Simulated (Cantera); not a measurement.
# Dilute partial oxidation

An isothermal, constant-pressure homogeneous reactor starts with C2H4 : O2 : N2 = 0.0021 : 0.0077 : 1 (molar parts), equivalence ratio 0.82, at 1225 K and 0.510 bar.

Computed with Cantera and GRI-Mech 3.0 (53 species, 325 reactions). GRI-Mech 3.0 was tuned for natural gas; its chemistry of ethylene as a main component is partial and can be far from experiment.

```json
[
 {"t (s)": "0.000100", "x C2H4": "0.00208", "x O2": "0.00763", "x CH2": "<1e-12", "x CH4": "<1e-12", "x H2O": "<1e-12", "x NO": "<1e-12", "x C2H": "<1e-12"},
 {"t (s)": "0.000282", "x C2H4": "0.00208", "x O2": "0.00763", "x CH2": "<1e-12", "x CH4": "<1e-12", "x H2O": "5.95e-12", "x NO": "<1e-12", "x C2H": "<1e-12"},
 {"t (s)": "0.000793", "x C2H4": "0.00208", "x O2": "0.00763", "x CH2": "<1e-12", "x CH4": "6.72e-12", "x H2O": "5.00e-10", "x NO": "<1e-12", "x C2H": "<1e-12"},
 {"t (s)": "0.00223", "x C2H4": "0.00195", "x O2": "0.00751", "x CH2": "1.89e-7", "x CH4": "3.01e-6", "x H2O": "4.94e-5", "x NO": "1.39e-10", "x C2H": "4.94e-10"},
 {"t (s)": "0.00629", "x C2H4": "<1e-12", "x O2": "0.00284", "x CH2": "3.77e-12", "x CH4": "6.92e-9", "x H2O": "0.00352", "x NO": "6.70e-7", "x C2H": "<1e-12"},
 {"t (s)": "0.0177", "x C2H4": "<1e-12", "x O2": "0.00187", "x CH2": "<1e-12", "x CH4": "<1e-12", "x H2O": "0.00385", "x NO": "1.19e-6", "x C2H": "<1e-12"},
 {"t (s)": "0.0499", "x C2H4": "<1e-12", "x O2": "0.00149", "x CH2": "<1e-12", "x CH4": "<1e-12", "x H2O": "0.00408", "x NO": "1.29e-6", "x C2H": "<1e-12"},
 {"t (s)": "0.140", "x C2H4": "<1e-12", "x O2": "0.00140", "x CH2": "<1e-12", "x CH4": "<1e-12", "x H2O": "0.00414", "x NO": "1.30e-6", "x C2H": "<1e-12"},
 {"t (s)": "0.395", "x C2H4": "<1e-12", "x O2": "0.00139", "x CH2": "<1e-12", "x CH4": "<1e-12", "x H2O": "0.00416", "x NO": "1.30e-6", "x C2H": "<1e-12"},
 {"t (s)": "1.11", "x C2H4": "<1e-12", "x O2": "0.00139", "x CH2": "<1e-12", "x CH4": "<1e-12", "x H2O": "0.00416", "x NO": "1.30e-6", "x C2H": "<1e-12"},
 {"t (s)": "3.13", "x C2H4": "<1e-12", "x O2": "0.00139", "x CH2": "<1e-12", "x CH4": "<1e-12", "x H2O": "0.00416", "x NO": "1.30e-6", "x C2H": "<1e-12"},
 {"t (s)": "8.83", "x C2H4": "<1e-12", "x O2": "0.00139", "x CH2": "<1e-12", "x CH4": "<1e-12", "x H2O": "0.00416", "x NO": "1.30e-6", "x C2H": "<1e-12"},
 {"t (s)": "24.9", "x C2H4": "<1e-12", "x O2": "0.00139", "x CH2": "<1e-12", "x CH4": "<1e-12", "x H2O": "0.00416", "x NO": "1.30e-6", "x C2H": "<1e-12"},
 {"t (s)": "70.0", "x C2H4": "<1e-12", "x O2": "0.00139", "x CH2": "<1e-12", "x CH4": "<1e-12", "x H2O": "0.00416", "x NO": "1.30e-6", "x C2H": "<1e-12"}
]
```
x: mole fraction; the columns are a selection and need not sum to one.

Equilibrium at this temperature and pressure: C2H4 <1e-12, O2 0.00138, CH2 <1e-12, CH4 <1e-12, H2O 0.00416, NO 2.15e-5, C2H <1e-12 (gas phase only).
